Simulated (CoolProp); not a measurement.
A simple Rankine cycle with R1234ze(Z): condensing at 299.15 K, boiler at 2.58 MPa, turbine inlet 411 K, turbine efficiency 0.8, pump efficiency 0.8, no recuperator. Each further row changes one setting.

Values from CoolProp's reference Helmholtz-energy equation of state, Akasaka 2019.

| case | thermal efficiency (%) | net work (kJ/kg) | heat in (kJ/kg) | turbine exit temperature (K) | volume ratio over the turbine |
|---|---|---|---|---|---|
| as stated | 15.5 | 41.1 | 265 | 319.0 | 17.7 |
| turbine inlet 431 K | 15.9 | 47.2 | 296 | 346.5 | 15.8 |
| condensing temperature 291.15 K | 16.7 | 45.8 | 275 | 312.3 | 23.2 |
| boiler pressure 1.81 MPa | 14.4 | 41.1 | 285 | 341.5 | 10.5 |
| turbine efficiency 0.7 | 13.5 | 35.7 | 265 | 325.0 | 18.1 |
